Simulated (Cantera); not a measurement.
Charge: 1 mol SiC, 0.005 mol O₂, a varied amount of N₂, equilibrated at 0.100 Pa.

Equilibrium computed with Cantera from the NASA thermochemical tables; the gas is ideal and each condensed phase is pure. Candidate condensed phases: C, Si, SiC, SiO₂, Si₂N₂O, Si₃N₄; 34 gas species. The numbers say what is thermodynamically allowed, not how fast it happens.

Stable condensed phases, one row left out:

```
T in K \ n(N₂) in mol
         5.5 8.2  12  18  26  39  57  84 120 180 270 400 590
   2050    A   A   A   A   A   A   A   A   A   A   A   A   A
   2025    A   A   A   A   A   A   A   A   A   A   A   A   A
   2000    A   A   A   A   A   A   A   A   A   A   A   A   A
   1975    A   A   A   A   A   A   A   A   A   A   A   A   A
   1950    A   A   A   A   A   A   A   A   A   A   A   A   A
   1925    A   A   A   A   A   A   A   A   A   A   A   A   A
   1900    A   A   A   A   A   A   A   A   A   A   A   A   A
   1875    A   A   A   A   A   A   A   A   A   A   A   A   A
   1825    B   A   A   A   A   A   A   A   A   A   A   A   A
   1800    B   B   A   A   A   A   A   A   A   A   A   A   A
```

A: C; B: C + SiC.

Give the row for 1850 K.

5.5: C; 8.2: C; 12: C; 18: C; 26: C; 39: C; 57: C; 84: C; 120: C; 180: C; 270: C; 400: C; 590: C.
